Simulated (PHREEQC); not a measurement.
PHREEQC input (Pitzer model, pitzer.dat):

```
SOLUTION 1
  temp 79
  units mol/kgw
  pH 7 charge
  Cl 0.328
  Ca 0.064
  S(6) 7.37e-05
  Na 0.200147
END
```

Output:

```
Initial solution 1.

-----------------------------Solution composition------------------------------

	Elements           Molality       Moles

	Ca                6.400e-02   6.400e-02
	Cl                3.280e-01   3.280e-01
	Na                2.001e-01   2.001e-01
	S(6)              7.370e-05   7.370e-05

----------------------------Description of solution----------------------------

                                       pH  =   6.122      Charge balance
                                       pe  =   4.000
    Specific Conductance (µS/cm,  79°C)  = 71298
                        Density (g/cm³)  =   0.98584
                               Volume (L)  =   1.03343
                        Activity of water  =   0.990
                 Ionic strength (mol/kgw)  =   3.922e-01
                       Mass of water (kg)  =   1.000e+00
                 Total alkalinity (eq/kg)  =  -4.000e-07
                       Temperature (°C)  =  79.00
                  Electrical balance (eq)  =   7.082e-13
 Percent error, 100*(Cat-|An|)/(Cat+|An|)  =   0.00
                               Iterations  =  11
                         Gamma iterations  =   4
                      Osmotic coefficient  =   0.89498
                         Density of water  =   0.97241
                                  Total H  = 1.110124e+02
                                  Total O  = 5.550651e+01

----------------------------Distribution of species----------------------------

                                                    MacInnes  MacInnes
                                MacInnes       Log       Log       Log    mole V
   Species          Molality    Activity  Molality  Activity     Gamma  cm³/mol

   H+              1.026e-06   7.542e-07    -5.989    -6.122    -0.134      0.00
   OH-             6.291e-07   3.237e-07    -6.201    -6.490    -0.289     -3.24
   H2O             5.551e+01   9.905e-01     1.744    -0.004     0.000     18.53
Ca            6.400e-02
   Ca+2            6.400e-02   1.421e-02    -1.194    -1.847    -0.654    -17.00
Cl            3.280e-01
   Cl-             3.280e-01   2.131e-01    -0.484    -0.671    -0.187     18.28
Na            2.001e-01
   Na+             2.001e-01   1.401e-01    -0.699    -0.854    -0.155      0.72
S(6)          7.370e-05
   SO4-2           7.370e-05   6.190e-06    -4.133    -5.208    -1.076     17.37
   HSO4-           3.372e-09   2.249e-09    -8.472    -8.648    -0.176     42.16

------------------------------Saturation indices-------------------------------

  Phase               SI** log IAP   log K(352 K,   1 atm)

  Glauberite       -7.78    -13.97   -6.19  Na2Ca(SO4)2
  Gypsum           -2.25     -7.06   -4.81  CaSO4:2H2O
  H2O(g)           -0.36     -0.00    0.35  H2O
  Halite           -3.14     -1.53    1.61  NaCl
  Mirabilite       -7.15     -6.96    0.19  Na2SO4:10H2O
  Portlandite      -9.64    -14.83   -5.19  Ca(OH)2
  Thenardite       -6.33     -6.92   -0.58  Na2SO4

**For a gas, SI = log10(fugacity). Fugacity = pressure * phi / 1 atm.
  For ideal gases, phi = 1.
```

Precipitation was switched off in this run. Complexes and solids missing from the database can't appear. At this temperature some constants are extrapolated from 25 °C, and those without enthalpy data are left unchanged. Rows of some solids may be left out of the saturation table. The pe isn't typed and stays at its default of 4, so the indices of metals, sulfur and redox gases mean little. Solids whose constants lack an enthalpy keep their 25 °C log K in the table.
